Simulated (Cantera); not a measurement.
# Adiabatic ignition

An adiabatic, constant-volume homogeneous reactor starts with 3.61 % C2H4, 16.9 % O2, 79.5 % N2, at 1000 K and 1.01 bar.

Model: GRI-Mech 3.0 (53 species, 325 reactions), integrated in Cantera. GRI-Mech 3.0 was tuned for natural gas; its chemistry of ethylene as a main component is partial and can be far from experiment.

| t (s) | T (K) | P (bar) | x C2H4 | x O2 | x CH2CO | x HO2 | x C2H2 | x H | x N2O |
|---|---|---|---|---|---|---|---|---|---|
| 8.00e-6 | 1000 | 1.01 | 0.0361 | 0.169 | <1e-12 | <1e-12 | 3.42e-12 | <1e-12 | <1e-12 |
| 2.15e-5 | 1000 | 1.01 | 0.0361 | 0.169 | <1e-12 | <1e-12 | 9.17e-12 | <1e-12 | <1e-12 |
| 5.76e-5 | 1000 | 1.01 | 0.0361 | 0.169 | <1e-12 | <1e-12 | 2.46e-11 | <1e-12 | <1e-12 |
| 0.000155 | 1000 | 1.01 | 0.0361 | 0.169 | <1e-12 | <1e-12 | 6.61e-11 | <1e-12 | <1e-12 |
| 0.000415 | 1000 | 1.01 | 0.0361 | 0.169 | <1e-12 | <1e-12 | 1.77e-10 | <1e-12 | <1e-12 |
| 0.00111 | 1000 | 1.01 | 0.0361 | 0.169 | <1e-12 | <1e-12 | 4.76e-10 | <1e-12 | <1e-12 |
| 0.00299 | 1000 | 1.01 | 0.0361 | 0.169 | <1e-12 | <1e-12 | 1.28e-9 | <1e-12 | <1e-12 |
| 0.00803 | 1000 | 1.01 | 0.0361 | 0.169 | <1e-12 | 2.56e-12 | 3.43e-9 | <1e-12 | <1e-12 |
| 0.0215 | 1000 | 1.01 | 0.0361 | 0.169 | 3.13e-12 | 1.32e-11 | 9.20e-9 | <1e-12 | <1e-12 |
| 0.0578 | 1000 | 1.01 | 0.0361 | 0.169 | 3.09e-11 | 1.28e-10 | 2.47e-8 | <1e-12 | <1e-12 |
| 0.155 | 1000 | 1.01 | 0.0361 | 0.169 | 4.73e-9 | 1.94e-8 | 6.66e-8 | <1e-12 | <1e-12 |
| 0.416 | 2465 | 2.51 | <1e-12 | 0.0559 | <1e-12 | 5.00e-6 | <1e-12 | 0.000413 | 9.80e-7 |
| 1.12 | 2465 | 2.51 | <1e-12 | 0.0559 | <1e-12 | 5.00e-6 | <1e-12 | 0.000413 | 9.80e-7 |
| 3.00 | 2465 | 2.51 | <1e-12 | 0.0559 | <1e-12 | 5.00e-6 | <1e-12 | 0.000413 | 9.80e-7 |
x: mole fraction; the columns are a selection and need not sum to one.

- time of steepest temperature rise: 0.215 s
- temperature at 3.00 s: 2465 K
- equilibrium temperature: 2465 K
- x(C2H4) at 3.00 s: <1e-12 (gas-phase equilibrium <1e-12)
- x(O2) at 3.00 s: 0.0559 (gas-phase equilibrium 0.0559)
- x(CH2CO) at 3.00 s: <1e-12 (gas-phase equilibrium <1e-12)
